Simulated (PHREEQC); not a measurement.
Part of a PHREEQC output (ion-association model, wateq4f.dat) (species under 1e-09 mol/kgw left out):

```
Initial solution 1.

-----------------------------Solution composition------------------------------

	Elements           Molality       Moles

	As(5)             3.400e-05   3.400e-05
	N(5)              8.900e-01   8.900e-01
	Na                1.200e-01   1.200e-01
	P                 1.200e-01   1.200e-01

----------------------------Description of solution----------------------------

                                       pH  =   0.239      Charge balance
                                       pe  =   4.000
                        Activity of water  =   0.968
                 Ionic strength (mol/kgw)  =   8.926e-01
                       Mass of water (kg)  =   1.000e+00
                 Total alkalinity (eq/kg)  =  -8.900e-01
                       Temperature (°C)  =  25.00
                  Electrical balance (eq)  =   1.635e-17
 Percent error, 100*(Cat-|An|)/(Cat+|An|)  =   0.00
                               Iterations  =  13
                                  Total H  = 1.121425e+02
                                  Total O  = 5.865635e+01

----------------------------Distribution of species----------------------------

                                               Log       Log       Log    mole V
   Species          Molality    Activity  Molality  Activity     Gamma  cm³/mol

   H+              7.726e-01   5.766e-01    -0.112    -0.239    -0.127      0.00
   H2O             5.551e+01   9.677e-01     1.744    -0.014     0.000     18.07
As(5)         3.400e-05
   H3AsO4          3.354e-05   4.119e-05    -4.474    -4.385     0.089     (0)
   H2AsO4-         4.625e-07   3.580e-07    -6.335    -6.446    -0.111     (0)
N(5)          8.900e-01
   NO3-            8.900e-01   5.010e-01    -0.051    -0.300    -0.250     (0)
Na            1.200e-01
   Na+             1.200e-01   8.534e-02    -0.921    -1.069    -0.148     (0)
P             1.200e-01
   H3PO4           1.174e-01   1.442e-01    -0.930    -0.841     0.089     (0)
   H2PO4-          2.572e-03   1.699e-03    -2.590    -2.770    -0.180     (0)
   HPO4-2          1.041e-09   1.829e-10    -8.982    -9.738    -0.755     (0)

------------------------------Saturation indices-------------------------------

  Phase               SI** log IAP   log K(298 K,   1 atm)

  As2O5(cr)       -16.96     -8.73    8.23  As2O5
  H2(g)            -8.48    -11.63   -3.15  H2
  H2O(g)           -1.52     -0.01    1.51  H2O
  O2(g)           -66.26    -69.15   -2.89  O2

**For a gas, SI = log10(fugacity). Fugacity = pressure * phi / 1 atm.
  For ideal gases, phi = 1.
```

Q: What share of the As does its main species hold, and what mean charge does dissolved As carry?

A: H3AsO4 holds 99 % of the As; over all its species the charge per As is -0.01.

This is a speciation only: nothing precipitates in the calculation. Ionic strength above about 0.7 mol/kgw puts this run outside the model's range. H3PO4, which wateq4f.dat lacks, is added to it with the constant of phreeqc.dat. Rows of some solids may be left out of the saturation table. The pe isn't typed and stays at its default of 4, so the indices of metals, sulfur and redox gases mean little.
